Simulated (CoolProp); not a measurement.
CHF3 (R23) at 185.85 K and 0.0582 MPa flows at 0.76 m/s in a round tube of 25 mm bore and 15 µm roughness, fully developed (64/Re and Nu = 3.66 if laminar; Colebrook and Gnielinski if turbulent). Each further row changes one setting.

Values from CoolProp's reference Helmholtz-energy equation of state, Penoncello 2003.

```tsv
case	Reynolds number	Darcy friction factor	pressure drop (Pa/m)	heat-transfer coefficient (W/(m² K))	mass flow (kg/h)
as stated	___	___	1.15	5.79	3.64
velocity 1.52 m/s	11200	0.0309	3.87	___	___
diameter 50 mm	11200	0.0304	0.477	5.22	14.6
```

Task: Some entries are withheld; supply them.

Result: 
- as stated, Reynolds number: 5610
- as stated, Darcy friction factor: 0.0369
- velocity 1.52 m/s, heat-transfer coefficient (W/(m² K)): 10.6
- velocity 1.52 m/s, mass flow (kg/h): 7.28

Viscosity comes from a separate model (Shan 2000). Thermal conductivity comes from a separate model (Shan 2000).
